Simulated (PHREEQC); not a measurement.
City or well water: speciation

Synthetic water in mmol/kgw, 55 °C, pH 7.48, pe 10.5:

| constituent | mmol/kgw |
|---|---|
| Na | 0.158 |
| K | 0.0105 |
| Ca | 0.774 |
| Mg | 0.0177 |
| Cl | 0.214 |
| S(6) | 0.224 |
| Alkalinity (meq/kgw) | 1.02 |
| Ba | 0.02 |

Valence states are taken as typed.

Model: ion-association model, wateq4f.dat, run in PHREEQC.

| Quantity | Result |
|---|---|
| ionic strength | 0.00264 mol/kgw |
| charge-balance error | 3.3 % |

```json
[
 {"species": "HCO3-", "molality": "0.000994", "activity": "0.000937", "log γ": "-0.025"},
 {"species": "Ca+2", "molality": "0.000737", "activity": "0.000583", "log γ": "-0.102"},
 {"species": "Cl-", "molality": "0.000214", "activity": "0.000201", "log γ": "-0.026"},
 {"species": "SO4-2", "molality": "0.000198", "activity": "0.000157", "log γ": "-0.102"},
 {"species": "Na+", "molality": "0.000158", "activity": "0.000149", "log γ": "-0.026"},
 {"species": "CO2", "molality": "6.00e-5", "activity": "6.00e-5", "log γ": "0.000"},
 {"species": "CaSO4", "molality": "2.35e-5", "activity": "2.35e-5", "log γ": "0.000"}
]
```

No solid was allowed to form. The solution is supersaturated, for example in Barite, so a real one may precipitate; this is no full list. Complexes and solids missing from the database can't appear. At this temperature some constants are extrapolated from 25 °C, and those without enthalpy data are left unchanged.
